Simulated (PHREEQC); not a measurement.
A solution holds 0.045 mol HNO3, 4.1e-05 mol H4SiO4, 0.08 mol H3BO3 and 0.04 mol HBr per kg of water, at 33 °C. Closed to the air; pH follows from the charge balance.

Computed with PHREEQC (ion-association model, phreeqc.dat).

### Question
Give the saturation index SI = log(IAP/K) of SiO2(a) (SiO2), Chalcedony (SiO2), Quartz (SiO2), before anything precipitates. Which could form?

### Answer
SiO2(a) -1.73; Chalcedony -0.91; Quartz -0.51. All of them are undersaturated. (pH 1.15.)
